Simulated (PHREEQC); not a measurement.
Consider water at 10 °C with 0.00028 mol/kgw Cu(NO3)2, 3.8e-06 mol/kgw HCl and 0.0002 mol/kgw FeCl3. Closed to the air; pH follows from the charge balance.

Equilibrium calculation in PHREEQC: ion-association model, wateq4f.dat.

Question: Give the saturation index SI = log(IAP/K) of Tenorite (CuO), Goethite (FeOOH), Hematite (Fe2O3), before anything precipitates. Which could form?

Answer: Tenorite -4.64; Goethite +6.21; Hematite +14.35. Supersaturated: Goethite, Hematite. (pH 3.60.)

Constants without temperature data keep their 25 °C values here.
